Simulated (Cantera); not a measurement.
An adiabatic, constant-volume homogeneous reactor starts with 7.13 % C₂H₄, 19.5 % O₂, 73.4 % N₂, equivalence ratio 1.1, at 1048 K and 0.799 atm.

Computed with Cantera and GRI-Mech 3.0 (53 species, 325 reactions). GRI-Mech 3.0 was tuned for natural gas; its chemistry of ethylene as a main component is partial and can be far from experiment.

**Question.** Predict: time of steepest temperature rise; temperature at 0.200 s; equilibrium temperature; x(O₂) at 0.200 s; x(H₂O) at 0.200 s; x(CO₂) at 0.200 s.

**Answer.** 
```json
{
  "time_of_steepest_temperature_rise": "42.3 ms",
  "temperature at 0.200 s": "2898 K",
  "equilibrium_temperature": "2898 K",
  "x(O₂) at 0.200 s": "0.0157 (gas-phase equilibrium 0.0157)",
  "x(H₂O) at 0.200 s": "0.103 (gas-phase equilibrium 0.103)",
  "x(CO₂) at 0.200 s": "0.0618 (gas-phase equilibrium 0.0618)"
}
```
